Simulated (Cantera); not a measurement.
A perfectly stirred reactor is fed with C2H4 : O2 : N2 = 0.006 : 0.0089 : 1 (molar parts), equivalence ratio 2.0, at 9.87 atm; it is held at 1050 K, and followed from long to short residence time.

Model: GRI-Mech 3.0 (53 species, 325 reactions), integrated in Cantera. GRI-Mech 3.0 was tuned for natural gas; its chemistry of ethylene as a main component is partial and can be far from experiment.

x: mole fraction; the columns are a selection and need not sum to one.

```json
[
 {"τ (s)": "8.7", "x C2H4": "0.000751", "x O2": "0.000140", "x CH2CO": "___", "x HCO": "1.42e-10", "x H": "3.14e-8"},
 {"τ (s)": "3.7", "x C2H4": "0.000880", "x O2": "0.000215", "x CH2CO": "___", "x HCO": "3.01e-10", "x H": "4.68e-8"},
 {"τ (s)": "1.6", "x C2H4": "0.00103", "x O2": "0.000324", "x CH2CO": "___", "x HCO": "6.36e-10", "x H": "6.90e-8"},
 {"τ (s)": "0.65", "x C2H4": "0.00121", "x O2": "0.000499", "x CH2CO": "___", "x HCO": "1.42e-9", "x H": "1.05e-7"},
 {"τ (s)": "0.28", "x C2H4": "0.00139", "x O2": "0.000737", "x CH2CO": "___", "x HCO": "2.99e-9", "x H": "1.54e-7"},
 {"τ (s)": "0.12", "x C2H4": "0.00160", "x O2": "0.00108", "x CH2CO": "___", "x HCO": "6.16e-9", "x H": "2.28e-7"},
 {"τ (s)": "0.049", "x C2H4": "0.00185", "x O2": "0.00157", "x CH2CO": "___", "x HCO": "1.28e-8", "x H": "3.39e-7"},
 {"τ (s)": "0.021", "x C2H4": "0.00216", "x O2": "0.00221", "x CH2CO": "___", "x HCO": "2.43e-8", "x H": "4.82e-7"},
 {"τ (s)": "0.0088", "x C2H4": "0.00259", "x O2": "0.00308", "x CH2CO": "___", "x HCO": "4.39e-8", "x H": "6.60e-7"},
 {"τ (s)": "0.0037", "x C2H4": "0.00318", "x O2": "0.00425", "x CH2CO": "0.000321", "x HCO": "7.12e-8", "x H": "8.30e-7"},
 {"τ (s)": "0.0016", "x C2H4": "0.00397", "x O2": "0.00570", "x CH2CO": "0.000341", "x HCO": "9.40e-8", "x H": "9.02e-7"}
]
```

Task: Complete the blanks.

Result: 
- 8.7, x CH2CO: 2.95e-5
- 3.7, x CH2CO: 4.01e-5
- 1.6, x CH2CO: 5.38e-5
- 0.65, x CH2CO: 7.32e-5
- 0.28, x CH2CO: 9.69e-5
- 0.12, x CH2CO: 0.000127
- 0.049, x CH2CO: 0.000168
- 0.021, x CH2CO: 0.000214
- 0.0088, x CH2CO: 0.000269
